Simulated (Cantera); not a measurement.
Input (Python, Cantera) and output of one run.

```python
import numpy as np
import cantera as ct

gas_names = """
    C CCL CCL2 CCL3 CCL4 CH CHCL CHCL3 CH2 CH2CL2 CH3 CH3CL CH4 C2 C2CL2 C2CL4 C2CL6 C2H C2HCL
    C2H2,acetylene C2H2,vinylidene C2H3,vinyl C2H4 C2H5 C2H6 C3 C3H3,propargyl C3H4,allene C3H4,propyne
    C3H4,cyclo- C3H5,allyl C3H6,propylene C3H6,cyclo- C3H7,n-propyl C3H7,i-propyl C3H8 C4 C4H2
    C4H4,1,3-cyclo- C4H6,butadiene C4H6,2-butyne C4H6,cyclo- C4H8,1-butene C4H8,cis2-buten
    C4H8,tr2-butene C4H8,isobutene C4H8,cyclo- C4H9,n-butyl C4H9,i-butyl C4H9,s-butyl C4H9,t-butyl
    C4H10,isobutane C4H10,n-butane C5 C5H6,1,3cyclo- C5H8,cyclo- C5H10,1-pentene C5H10,cyclo-
    C5H11,pentyl C5H11,t-pentyl C5H12,n-pentane C5H12,i-pentane CH3C(CH3)2CH3 C6H2 C6H5,phenyl C6H6
    C6H10,cyclo- C6H12,1-hexene C6H12,cyclo- C6H13,n-hexyl C7H7,benzyl C7H8 C7H14,1-heptene
    C7H15,n-heptyl C7H16,n-heptane C8H8,styrene C8H10,ethylbenz C8H16,1-octene C8H17,n-octyl
    C8H18,isooctane C8H18,n-octane C9H19,n-nonyl C10H8,naphthale C10H21,n-decyl C12H9,o-bipheny
    C12H10,bipheny CL CL2 H HCL H2
""".split()
cond_names = """
    C(gr) C6H6(L) C7H8(L) C8H18(L),n-octa
""".split()


def load(file, names, dense=False):
    # The tables refer to 1 bar. Condensed volumes are neglected.
    table = {s.name: s for s in ct.Species.list_from_file(file)}
    out = []
    for n in names:
        d = dict(table[n].input_data)
        d["thermo"] = dict(d["thermo"], **{"reference-pressure": 1e5})
        if dense:
            d["equation-of-state"] = {"model": "constant-volume", "density": "1e6 g/cm^3"}
        out.append(ct.Species.from_dict(d))
    return out


gas = ct.Solution(thermo="ideal-gas", species=load("nasa_gas.yaml", gas_names))
cond = {s.name: ct.Solution(thermo="fixed-stoichiometry", species=[s], name=s.name)
        for s in load("nasa_condensed.yaml", cond_names, dense=True)}
atoms = {
    'CH3Cl': {'C': 1, 'H': 3, 'CL': 1},
    'HCl': {'H': 1, 'CL': 1},
    'H2': {'H': 2},
    'CH4': {'C': 1, 'H': 4},
}
top_T = {'C(gr)': 4500}  # K; cautious upper limits of use, not melting points


def equilibrate(T, P, feed):
    n = {}
    for name, mol in feed.items():
        for a, k in atoms[name].items():
            n[a] = n.get(a, 0.0) + k * mol
    gas.TPX = T, P, n
    mass = sum(n.values()) * gas.mean_molecular_weight
    gas.equilibrate("TP")
    valid = [c for c in cond.values() if c.min_temp <= T <= top_T.get(c.name, c.max_temp)]
    mix = ct.Mixture([(gas, mass / gas.mean_molecular_weight)] + [(c, 0.0) for c in valid])
    mix.T, mix.P = T, P
    mix.equilibrate("TP", solver="vcs", rtol=1e-11, max_steps=5000)
    return mix


results = []
feed = {'CH3Cl': 1, 'HCl': 0.038, 'H2': 0.31, 'CH4': 0.02}  # mol
T = 2823  # K
P = 1000  # Pa
mix = equilibrate(T, P, feed)
results.append((T, P, feed, dict(zip(mix.species_names, mix.species_moles))))
print(gas.report(threshold=0.001))
for i in range(1, mix.n_phases):
    print(f"{mix.phase(i).name:16s} {mix.phase_moles(i):12.5e} mol")
```

It prints:

```
       temperature   2823 K
          pressure   1000 Pa
           density   0.0005192 kg/m^3
  mean mol. weight   12.187 kg/kmol
   phase of matter   gas

                          1 kg             1 kmol
                     ---------------   ---------------
          enthalpy        1.4556e+07        1.7739e+08  J
   internal energy         1.263e+07        1.5392e+08  J
           entropy             20151        2.4557e+05  J/K
    Gibbs function       -4.2329e+07       -5.1584e+08  J
 heat capacity c_p            2276.2             27740  J/K
 heat capacity c_v              1594             19425  J/K

                      mass frac. Y      mole frac. X     chem. pot. / RT
                     ---------------   ---------------   ---------------
               C2H           0.00425         0.0020692           -20.426
    C2H2,acetylene          0.018813          0.008805           -33.749
                C3          0.012361         0.0041804           -10.653
                CL           0.48287             0.166           -24.727
                 H          0.036265           0.43844           -13.323
               HCL           0.40197           0.13436           -38.051
                H2          0.040455           0.24455           -26.647
     [  +84 minor]         0.0030112         0.0015929

C(gr)             8.92185e-01 mol
```

Method: chemical equilibrium by Gibbs-energy minimisation in Cantera with the NASA 1993 tables (ideal gas, pure condensed phases).
